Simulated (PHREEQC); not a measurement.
PHREEQC input (ion-association model, wateq4f.dat):

```
SOLUTION 1
  temp 25
  units mol/kgw
  pH 7 charge
  S(6) 0.21
  Cu(2) 0.21
  Cl 0.01
  K 0.01
END
```

Output (species under 1e-12 mol/kgw left out):

```
Initial solution 1.

-----------------------------Solution composition------------------------------

	Elements           Molality       Moles

	Cl                1.000e-02   1.000e-02
	Cu(2)             2.100e-01   2.100e-01
	K                 1.000e-02   1.000e-02
	S(6)              2.100e-01   2.100e-01

----------------------------Description of solution----------------------------

                                       pH  =   4.430      Charge balance
                                       pe  =   4.000
                        Activity of water  =   0.994
                 Ionic strength (mol/kgw)  =   4.097e-01
                       Mass of water (kg)  =   1.000e+00
                 Total alkalinity (eq/kg)  =  -9.702e-15
                       Temperature (°C)  =  25.00
                  Electrical balance (eq)  =   4.975e-13
 Percent error, 100*(Cat-|An|)/(Cat+|An|)  =   0.00
                               Iterations  =  14
                                  Total H  = 1.110128e+02
                                  Total O  = 5.634638e+01

----------------------------Distribution of species----------------------------

                                               Log       Log       Log    mole V
   Species          Molality    Activity  Molality  Activity     Gamma  cm³/mol

   H+              4.819e-05   3.716e-05    -4.317    -4.430    -0.113      0.00
   OH-             4.131e-10   2.679e-10    -9.384    -9.572    -0.188     (0)
   H2O             5.551e+01   9.944e-01     1.744    -0.002     0.000     18.07
Cl            1.000e-02
   Cl-             9.338e-03   6.143e-03    -2.030    -2.212    -0.182     (0)
   CuCl+           6.591e-04   4.381e-04    -3.181    -3.358    -0.177     (0)
   CuCl2           1.315e-06   1.445e-06    -5.881    -5.840     0.041     (0)
   CuCl3-          4.738e-11   3.150e-11   -10.324   -10.502    -0.177     (0)
Cu(2)         2.100e-01
   CuSO4           1.090e-01   1.198e-01    -0.962    -0.922     0.041     (0)
   Cu+2            1.002e-01   2.650e-02    -0.999    -1.577    -0.577     (0)
   CuCl+           6.591e-04   4.381e-04    -3.181    -3.358    -0.177     (0)
   Cu2(OH)2+2      7.726e-05   2.200e-05    -4.112    -4.657    -0.545     (0)
   CuOH+           1.067e-05   7.091e-06    -4.972    -5.149    -0.177     (0)
   CuCl2           1.315e-06   1.445e-06    -5.881    -5.840     0.041     (0)
   Cu(OH)2         3.608e-07   3.965e-07    -6.443    -6.402     0.041     (0)
   CuCl3-          4.738e-11   3.150e-11   -10.324   -10.502    -0.177     (0)
K             1.000e-02
   K+              8.730e-03   5.742e-03    -2.059    -2.241    -0.182     (0)
   KSO4-           1.270e-03   8.934e-04    -2.896    -3.049    -0.153     (0)
S(6)          2.100e-01
   CuSO4           1.090e-01   1.198e-01    -0.962    -0.922     0.041     (0)
   SO4-2           9.959e-02   2.214e-02    -1.002    -1.655    -0.653     (0)
   KSO4-           1.270e-03   8.934e-04    -2.896    -3.049    -0.153     (0)
   HSO4-           1.177e-04   8.000e-05    -3.929    -4.097    -0.168     (0)

------------------------------Saturation indices-------------------------------

  Phase               SI** log IAP   log K(298 K,   1 atm)

  Antlerite         3.03     11.32    8.29  Cu3(OH)4SO4
  Atacamite         0.58      7.92    7.34  Cu2(OH)3Cl
  Brochantite       3.26     18.60   15.34  Cu4(OH)6SO4
  Chalcanthite     -0.60     -3.24   -2.64  CuSO4:5H2O
  Cu(OH)2          -1.36      7.28    8.64  Cu(OH)2
  CuOCuSO4         -7.48      4.05   11.53  CuO:CuSO4
  CuSO4            -6.24     -3.23    3.01  CuSO4
  H2(g)           -16.86    -20.01   -3.15  H2
  H2O(g)           -1.51     -0.00    1.51  H2O
  Langite           1.81     18.60   16.79  Cu4(OH)6SO4:H2O
  Melanothallite   -9.73     -6.00    3.73  CuCl2
  O2(g)           -49.47    -52.37   -2.89  O2
  Tenorite         -0.34      7.28    7.62  CuO

**For a gas, SI = log10(fugacity). Fugacity = pressure * phi / 1 atm.
  For ideal gases, phi = 1.
```

Precipitation was switched off in this run. The solution is supersaturated, for example in Antlerite, Brochantite, so a real one may precipitate; this is no full list. Species that the database lacks are ignored. Rows of some solids may be left out of the saturation table. The pe isn't typed and stays at its default of 4, so the indices of metals, sulfur and redox gases mean little.
